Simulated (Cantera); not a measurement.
Standard-state values (1 bar) from the NASA 1993 polynomials, evaluated with Cantera. Values are per mole of reaction as written; species without (g) are pure solids or liquids, kept so even where they would boil at 1 bar. VO: taken at fixed stoichiometry.

**Question.** Between 1775 and 1925 K, where is each reaction favourable under standard conditions?
- 2 VO + 6 H(g) + N2O(g) = V2O3 + 2 NH3(g)
- V + 2 N2O(g) + 12 H(g) = VO2(g) + 4 NH3(g)

**Answer.** 
- 2 VO + 6 H(g) + N2O(g) = V2O3 + 2 NH3(g): ΔG° is -838 kJ at 1775 K and -748 kJ at 1925 K; it stays negative (K > 1). ΔH° is -1915 kJ and ΔS° -606 J/K at 1925 K.
- V + 2 N2O(g) + 12 H(g) = VO2(g) + 4 NH3(g): ΔG° is -1525 kJ at 1775 K and -1370 kJ at 1925 K; it stays negative (K > 1). ΔH° is -3371 kJ and ΔS° -1040 J/K at 1925 K.
